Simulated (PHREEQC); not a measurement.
PHREEQC input (ion-association model, wateq4f.dat):

```
SOLUTION 1
  temp 25
  units mg/L
  pH 2.06
  pe 11.7
  Na 1070
  K 68.6
  Ca 249
  Mg 4.46
  Cl 364 charge
  S(6) 3380 as SO4
  B 4.96
  Pb 8.09
  F 0.145
  Sr 0.866
END
```

Output (species under 1e-12 mol/kgw left out):

```
Initial solution 1.

-----------------------------Solution composition------------------------------

	Elements           Molality       Moles

	B                 4.612e-04   4.612e-04
	Ca                6.245e-03   6.245e-03
	Cl                1.046e-02   1.046e-02  Charge balance
	F                 7.672e-06   7.672e-06
	K                 1.763e-03   1.763e-03
	Mg                1.844e-04   1.844e-04
	Na                4.678e-02   4.678e-02
	Pb                3.925e-05   3.925e-05
	S(6)              3.537e-02   3.537e-02
	Sr                9.935e-06   9.935e-06

----------------------------Description of solution----------------------------

                                       pH  =   2.060
                                       pe  =  11.700
                        Activity of water  =   0.998
                 Ionic strength (mol/kgw)  =   9.031e-02
                       Mass of water (kg)  =   1.000e+00
                 Total alkalinity (eq/kg)  =  -1.970e-02
                       Temperature (°C)  =  25.00
                  Electrical balance (eq)  =  -6.251e-17
 Percent error, 100*(Cat-|An|)/(Cat+|An|)  =  -0.00
                               Iterations  =   9
                                  Total H  = 1.110335e+02
                                  Total O  = 5.564907e+01

----------------------------Distribution of species----------------------------

                                               Log       Log       Log    mole V
   Species          Molality    Activity  Molality  Activity     Gamma  cm³/mol

   H+              1.050e-02   8.710e-03    -1.979    -2.060    -0.081      0.00
   OH-             1.491e-12   1.147e-12   -11.826   -11.940    -0.114     (0)
   H2O             5.551e+01   9.982e-01     1.744    -0.001     0.000     18.07
B             4.612e-04
   H3BO3           4.612e-04   4.709e-04    -3.336    -3.327     0.009     (0)
   BF(OH)3-        1.351e-10   1.018e-10    -9.870    -9.992    -0.123     (0)
   BF2(OH)2-       6.854e-11   5.164e-11   -10.164   -10.287    -0.123     (0)
   H2BO3-          4.129e-11   3.111e-11   -10.384   -10.507    -0.123     (0)
Ca            6.245e-03
   Ca+2            3.673e-03   1.477e-03    -2.435    -2.831    -0.396     (0)
   CaSO4           2.412e-03   2.463e-03    -2.618    -2.609     0.009     (0)
   CaHSO4+         1.597e-04   1.257e-04    -3.797    -3.901    -0.104     (0)
   CaF+            8.778e-09   6.983e-09    -8.057    -8.156    -0.099     (0)
Cl            1.046e-02
   Cl-             1.046e-02   8.073e-03    -1.980    -2.093    -0.113     (0)
   PbCl+           1.964e-06   1.546e-06    -5.707    -5.811    -0.104     (0)
   PbCl2           1.937e-08   1.978e-08    -7.713    -7.704     0.009     (0)
   PbCl3-          1.612e-10   1.268e-10    -9.793    -9.897    -0.104     (0)
   PbCl4-2         1.277e-12   4.900e-13   -11.894   -12.310    -0.416     (0)
F             7.672e-06
   HF              6.944e-06   7.090e-06    -5.158    -5.149     0.009     (0)
   F-              7.056e-07   5.428e-07    -6.151    -6.265    -0.114     (0)
   NaF             1.084e-08   1.106e-08    -7.965    -7.956     0.009     (0)
   CaF+            8.778e-09   6.983e-09    -8.057    -8.156    -0.099     (0)
   MgF+            1.957e-09   1.533e-09    -8.708    -8.814    -0.106     (0)
   BF(OH)3-        1.351e-10   1.018e-10    -9.870    -9.992    -0.123     (0)
   H2F2            1.283e-10   1.310e-10    -9.892    -9.883     0.009     (0)
   BF2(OH)2-       6.854e-11   5.164e-11   -10.164   -10.287    -0.123     (0)
   PbF+            5.900e-11   4.643e-11   -10.229   -10.333    -0.104     (0)
   HF2-            1.919e-11   1.477e-11   -10.717   -10.831    -0.114     (0)
K             1.763e-03
   K+              1.668e-03   1.287e-03    -2.778    -2.890    -0.113     (0)
   KSO4-           9.516e-05   7.560e-05    -4.022    -4.122    -0.100     (0)
Mg            1.844e-04
   Mg+2            1.024e-04   4.275e-05    -3.990    -4.369    -0.379     (0)
   MgSO4           8.202e-05   8.374e-05    -4.086    -4.077     0.009     (0)
   MgF+            1.957e-09   1.533e-09    -8.708    -8.814    -0.106     (0)
Na            4.678e-02
   Na+             4.492e-02   3.542e-02    -1.348    -1.451    -0.103     (0)
   NaSO4-          1.868e-03   1.484e-03    -2.729    -2.829    -0.100     (0)
   NaF             1.084e-08   1.106e-08    -7.965    -7.956     0.009     (0)
Pb            3.925e-05
   PbSO4           2.214e-05   2.261e-05    -4.655    -4.646     0.009     (0)
   Pb+2            1.254e-05   4.810e-06    -4.902    -5.318    -0.416     (0)
   Pb(SO4)2-2      2.585e-06   9.914e-07    -5.588    -6.004    -0.416     (0)
   PbCl+           1.964e-06   1.546e-06    -5.707    -5.811    -0.104     (0)
   PbCl2           1.937e-08   1.978e-08    -7.713    -7.704     0.009     (0)
   PbCl3-          1.612e-10   1.268e-10    -9.793    -9.897    -0.104     (0)
   PbF+            5.900e-11   4.643e-11   -10.229   -10.333    -0.104     (0)
   PbOH+           1.366e-11   1.075e-11   -10.865   -10.969    -0.104     (0)
   PbCl4-2         1.277e-12   4.900e-13   -11.894   -12.310    -0.416     (0)
S(6)          3.537e-02
   SO4-2           2.168e-02   8.357e-03    -1.664    -2.078    -0.414     (0)
   HSO4-           9.035e-03   7.076e-03    -2.044    -2.150    -0.106     (0)
   CaSO4           2.412e-03   2.463e-03    -2.618    -2.609     0.009     (0)
   NaSO4-          1.868e-03   1.484e-03    -2.729    -2.829    -0.100     (0)
   CaHSO4+         1.597e-04   1.257e-04    -3.797    -3.901    -0.104     (0)
   KSO4-           9.516e-05   7.560e-05    -4.022    -4.122    -0.100     (0)
   MgSO4           8.202e-05   8.374e-05    -4.086    -4.077     0.009     (0)
   PbSO4           2.214e-05   2.261e-05    -4.655    -4.646     0.009     (0)
   SrSO4           3.900e-06   3.982e-06    -5.409    -5.400     0.009     (0)
   Pb(SO4)2-2      2.585e-06   9.914e-07    -5.588    -6.004    -0.416     (0)
Sr            9.935e-06
   Sr+2            6.035e-06   2.444e-06    -5.219    -5.612    -0.393     (0)
   SrSO4           3.900e-06   3.982e-06    -5.409    -5.400     0.009     (0)

------------------------------Saturation indices-------------------------------

  Phase               SI** log IAP   log K(298 K,   1 atm)

  Anglesite         0.39     -7.40   -7.79  PbSO4
  Brucite         -17.09     -0.25   16.84  Mg(OH)2
  Celestite        -1.06     -7.69   -6.63  SrSO4
  Cotunnite        -4.73     -9.50   -4.77  PbCl2
  Epsomite         -4.31     -6.45   -2.14  MgSO4:7H2O
  Fluorite         -4.76    -15.36  -10.60  CaF2
  Gypsum           -0.33     -4.91   -4.58  CaSO4:2H2O
  H2(g)           -27.52    -30.67   -3.15  H2
  H2O(g)           -1.51     -0.00    1.51  H2O
  Halite           -5.13     -3.54    1.58  NaCl
  Larnakite        -8.31     -8.59   -0.28  PbO:PbSO4
  Litharge        -13.92     -1.20   12.72  PbO
  Massicot        -14.11     -1.20   12.91  PbO
  Matlockite       -4.25    -13.68   -9.43  PbClF
  Minium          -49.77     23.92   73.69  Pb3O4
  Mirabilite       -3.87     -4.99   -1.11  Na2SO4:10H2O
  O2(g)           -28.15    -31.04   -2.89  O2
  Pb(BO2)2        -15.46     -7.85    7.61  Pb(BO2)2
  Pb(OH)2          -9.35     -1.20    8.15  Pb(OH)2
  Pb2O(OH)2       -28.60     -2.40   26.20  PbO:Pb(OH)2
  Pb2O3           -35.92     25.12   61.04  Pb2O3
  Pb3O2SO4        -20.19     -9.79   10.40  PbSO4:2PbO
  Pb4(OH)6SO4     -32.09    -10.99   21.10  Pb4(OH)6SO4
  Pb4O3SO4        -33.09    -10.99   22.10  PbSO4:3PbO
  PbF2            -10.41    -17.85   -7.44  PbF2
  PbMetal         -32.99    -28.72    4.27  Pb
  PbO:0.3H2O      -14.18     -1.20   12.98  PbO:0.33H2O
  Plattnerite     -22.98     26.32   49.30  PbO2
  Portlandite     -21.51      1.29   22.80  Ca(OH)2
  Thenardite       -4.80     -4.98   -0.18  Na2SO4

**For a gas, SI = log10(fugacity). Fugacity = pressure * phi / 1 atm.
  For ideal gases, phi = 1.
```

No solid was allowed to form. Examples of supersaturated solids here: Anglesite. Others may be too. Species that the database lacks are ignored. Real BF4- forms and hydrolyses slowly; the run takes it at equilibrium. Rows of some solids may be left out of the saturation table.
